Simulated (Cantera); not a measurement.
**Fluorocarbon and chlorocarbon gases: CCl4 + F2**

Charge: 1 mol CCl4, 0.033 mol F2, at 2150 K and 1.00 Torr.

Cantera equilibrium calculation (NASA polynomials, part measured and part estimated; ideal gas, pure solids and liquids). Candidate condensed phases: C; 27 gas species. Rates play no part.

```json
{
 "x(Cl)": "0.984",
 "x(F)": "0.0149",
 "x(Cl2)": "0.000814",
 "x(CF2)": "0.000576",
 "x(CF)": "0.000138",
 "x(ClF)": "2.19e-5",
 "x(C2Cl2)": "1.30e-6",
 "n(C(graphite))": "0.997 mol",
 "gas_amount": "4.060 mol"
}
```
